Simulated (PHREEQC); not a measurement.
PHREEQC input (ion-association model, wateq4f.dat):

```
SOLUTION 1
  temp 25
  units mmol/kgw
  pH 7 charge
  F 30.61
  N(-3) 0.61
  S(6) 0.044
END
```

Output (species under 1e-12 mol/kgw left out):

```
Initial solution 1.

-----------------------------Solution composition------------------------------

	Elements           Molality       Moles

	F                 3.061e-02   3.061e-02
	N(-3)             6.100e-04   6.100e-04
	S(6)              4.400e-05   4.400e-05

----------------------------Description of solution----------------------------

                                       pH  =   2.415      Charge balance
                                       pe  =   4.000
                        Activity of water  =   0.999
                 Ionic strength (mol/kgw)  =   4.760e-03
                       Mass of water (kg)  =   1.000e+00
                 Total alkalinity (eq/kg)  =  -3.009e-02
                       Temperature (°C)  =  25.00
                  Electrical balance (eq)  =  -3.396e-15
 Percent error, 100*(Cat-|An|)/(Cat+|An|)  =  -0.00
                               Iterations  =   8
                                  Total H  = 1.110450e+02
                                  Total O  = 5.550639e+01

----------------------------Distribution of species----------------------------

                                               Log       Log       Log    mole V
   Species          Molality    Activity  Molality  Activity     Gamma  cm³/mol

   H+              4.117e-03   3.849e-03    -2.385    -2.415    -0.029      0.00
   OH-             2.802e-12   2.600e-12   -11.553   -11.585    -0.033     (0)
   H2O             5.551e+01   9.994e-01     1.744    -0.000     0.000     18.07
F             3.061e-02
   HF              2.286e-02   2.288e-02    -1.641    -1.640     0.000     (0)
   F-              4.274e-03   3.965e-03    -2.369    -2.402    -0.033     (0)
   H2F2            1.363e-03   1.365e-03    -2.865    -2.865     0.000     (0)
   HF2-            3.753e-04   3.481e-04    -3.426    -3.458    -0.033     (0)
N(-3)         6.100e-04
   NH4+            6.098e-04   5.662e-04    -3.215    -3.247    -0.032     (0)
   NH4SO4-         1.974e-07   1.835e-07    -6.705    -6.736    -0.032     (0)
   NH3             8.384e-11   8.384e-11   -10.077   -10.077     0.000     (0)
S(6)          4.400e-05
   SO4-2           3.367e-05   2.516e-05    -4.473    -4.599    -0.127     (0)
   HSO4-           1.013e-05   9.413e-06    -4.994    -5.026    -0.032     (0)
   NH4SO4-         1.974e-07   1.835e-07    -6.705    -6.736    -0.032     (0)

------------------------------Saturation indices-------------------------------

  Phase               SI** log IAP   log K(298 K,   1 atm)

  H2(g)           -12.83    -15.98   -3.15  H2
  H2O(g)           -1.51     -0.00    1.51  H2O
  NH3(g)          -11.85    -10.08    1.77  NH3
  O2(g)           -57.53    -60.42   -2.89  O2

**For a gas, SI = log10(fugacity). Fugacity = pressure * phi / 1 atm.
  For ideal gases, phi = 1.
```

No solid was allowed to form. wateq4f.dat counts part of the HF as a dimer, H2F2, which phreeqc.dat doesn't know; its constant is uncertain. Rows of some solids may be left out of the saturation table. The pe isn't typed and stays at its default of 4, so the indices of metals, sulfur and redox gases mean little.
